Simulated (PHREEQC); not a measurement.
Part of a PHREEQC output (ion-association model, phreeqc.dat) (species under 1e-09 mol/kgw left out):

```
Initial solution 1.

-----------------------------Solution composition------------------------------

	Elements           Molality       Moles

	Cu(2)             8.600e-03   8.600e-03
	N(5)              3.900e-03   3.900e-03
	Na                2.600e-03   2.600e-03
	S(6)              9.900e-03   9.900e-03

----------------------------Description of solution----------------------------

                                       pH  =   2.596      Charge balance
                                       pe  =   4.000
    Specific Conductance (µS/cm,  25°C)  = 2694
                        Density (g/cm³)  =   0.99872
                               Volume (L)  =   1.00308
                        Activity of water  =   1.000
                 Ionic strength (mol/kgw)  =   3.071e-02
                       Mass of water (kg)  =   1.000e+00
                 Total alkalinity (eq/kg)  =  -3.900e-03
                       Temperature (°C)  =  25.00
                  Electrical balance (eq)  =   8.043e-13
 Percent error, 100*(Cat-|An|)/(Cat+|An|)  =   0.00
                               Iterations  =   8
                                  Total H  = 1.110163e+02
                                  Total O  = 5.555752e+01

----------------------------Distribution of species----------------------------

                                               Log       Log       Log    mole V
   Species          Molality    Activity  Molality  Activity     Gamma  cm³/mol

   H+              2.905e-03   2.536e-03    -2.537    -2.596    -0.059      0.00
   H2O             5.551e+01   9.996e-01     1.744    -0.000     0.000     18.07
Cu(2)         8.600e-03
   Cu+2            6.247e-03   3.388e-03    -2.204    -2.470    -0.266    -26.22
   CuSO4           2.353e-03   2.369e-03    -2.628    -2.625     0.003     13.09
   CuOH+           1.578e-08   1.335e-08    -7.802    -7.874    -0.073     (0)
N(5)          3.900e-03
   NO3-            3.900e-03   3.272e-03    -2.409    -2.485    -0.076     29.63
Na            2.600e-03
   Na+             2.556e-03   2.176e-03    -2.592    -2.662    -0.070     -1.28
   NaSO4-          4.371e-05   3.736e-05    -4.359    -4.428    -0.068     15.00
S(6)          9.900e-03
   SO4-2           6.508e-03   3.425e-03    -2.187    -2.465    -0.279     15.05
   CuSO4           2.353e-03   2.369e-03    -2.628    -2.625     0.003     13.09
   HSO4-           9.954e-04   8.446e-04    -3.002    -3.073    -0.071     40.41
   NaSO4-          4.371e-05   3.736e-05    -4.359    -4.428    -0.068     15.00

------------------------------Saturation indices-------------------------------

  Phase               SI** log IAP   log K(298 K,   1 atm)

  H2(g)           -13.24    -16.34   -3.10  H2
  H2O(g)           -1.50     -0.00    1.50  H2O
  O2(g)           -56.80    -59.70   -2.89  O2

**For a gas, SI = log10(fugacity). Fugacity = pressure * phi / 1 atm.
  For ideal gases, phi = 1.
```

What share of the S does its main species hold, and what mean charge does dissolved S carry?

SO4-2 holds 66 % of the S; over all its species the charge per S is -1.42.

This is a speciation only: nothing precipitates in the calculation. Rows of some solids may be left out of the saturation table. The pe isn't typed and stays at its default of 4, so the indices of metals, sulfur and redox gases mean little.
